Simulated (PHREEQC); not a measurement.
PHREEQC input (Pitzer model, pitzer.dat):

```
SOLUTION 1
  temp 25
  units mol/kgw
  pH 7 charge
  S(6) 0.576
  Mg 0.016
  C(4) 1 CO2(g) -3.5
END
```

Output (species under 1e-08 mol/kgw left out):

```
Initial solution 1.

-----------------------------Solution composition------------------------------

	Elements           Molality       Moles

	C(4)              1.052e-05   1.052e-05  Equilibrium with CO2(g)
	Mg                1.600e-02   1.600e-02
	S(6)              5.760e-01   5.760e-01

----------------------------Description of solution----------------------------

                                       pH  =   0.244      Charge balance
                                       pe  =   4.000
    Specific Conductance (µS/cm,  25°C)  = 178153
                        Density (g/cm³)  =   1.03273
                               Volume (L)  =   1.02335
                        Activity of water  =   0.979
                 Ionic strength (mol/kgw)  =   8.565e-01
                       Mass of water (kg)  =   1.000e+00
                 Total alkalinity (eq/kg)  =  -1.120e+00
                       Total CO2 (mol/kg)  =   1.052e-05
                       Temperature (°C)  =  25.00
                  Electrical balance (eq)  =   2.731e-09
 Percent error, 100*(Cat-|An|)/(Cat+|An|)  =   0.00
                               Iterations  =  27
                         Gamma iterations  =   5
                      Osmotic coefficient  =   0.91930
                         Density of water  =   0.99704
                                  Total H  = 1.121324e+02
                                  Total O  = 5.781024e+01

----------------------------Distribution of species----------------------------

                                                    MacInnes  MacInnes
                                MacInnes       Log       Log       Log    mole V
   Species          Molality    Activity  Molality  Activity     Gamma  cm³/mol

   H+              6.762e-01   5.703e-01    -0.170    -0.244    -0.074      0.00
   H2O             5.551e+01   9.792e-01     1.744    -0.009     0.000     18.07
C(4)          1.052e-05
   CO2             1.052e-05   1.076e-05    -4.978    -4.968     0.010     34.43
Mg            1.600e-02
   Mg+2            1.600e-02   4.486e-03    -1.796    -2.348    -0.552    -20.28
S(6)          5.760e-01
   HSO4-           4.438e-01   3.166e-01    -0.353    -0.500    -0.147     41.05
   SO4-2           1.322e-01   5.827e-03    -0.879    -2.235    -1.356     18.88

------------------------------Saturation indices-------------------------------

  Phase               SI** log IAP   log K(298 K,   1 atm)

  Brucite         -18.99    -29.87  -10.88  Mg(OH)2
  CO2(g)           -3.50     -4.97   -1.47  CO2	 Pressure   0.0 atm, phi 1.000
  Epsomite         -2.80     -4.65   -1.85  MgSO4:7H2O
  H2O(g)           -1.51     -0.01    1.50  H2O
  Hexahydrite      -3.07     -4.64   -1.57  MgSO4:6H2O
  Kieserite        -4.32     -4.59   -0.27  MgSO4:H2O
  Leonhardite      -3.73     -4.62   -0.89  MgSO4:4H2O
  Magnesite       -15.68    -23.52   -7.83  MgCO3
  Pentahydrite     -3.34     -4.63   -1.28  MgSO4:5H2O

**For a gas, SI = log10(fugacity). Fugacity = pressure * phi / 1 atm.
  For ideal gases, phi = 1.
```

Precipitation was switched off in this run. Complexes and solids missing from the database can't appear. Rows of some solids may be left out of the saturation table. The pe isn't typed and stays at its default of 4, so the indices of metals, sulfur and redox gases mean little.
